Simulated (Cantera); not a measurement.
An adiabatic, constant-volume homogeneous reactor starts with 12.3 % C₂H₄, 18.4 % O₂, 69.3 % N₂, at 1250 K and 5.00 bar.

Cantera simulation using GRI-Mech 3.0 (53 species, 325 reactions); the numbers are that mechanism's predictions, not measurements. GRI-Mech 3.0 was tuned for natural gas; its chemistry of ethylene as a main component is partial and can be far from experiment.

Q: Predict: time of steepest temperature rise; temperature at 0.100 s; equilibrium temperature; x(O₂) at 0.100 s; x(HO₂) at 0.100 s; x(HCN) at 0.100 s.

A: 
```
Quantity                                                             Value
---------------------------------  ---------------------------------------
time of steepest temperature rise                                 0.237 ms
temperature at 0.100 s                                              2991 K
equilibrium temperature                                             2991 K
x(O₂) at 0.100 s                   6.49e-5 (gas-phase equilibrium 6.49e-5)
x(HO₂) at 0.100 s                  1.70e-7 (gas-phase equilibrium 1.70e-7)
x(HCN) at 0.100 s                  2.07e-6 (gas-phase equilibrium 2.07e-6)
```
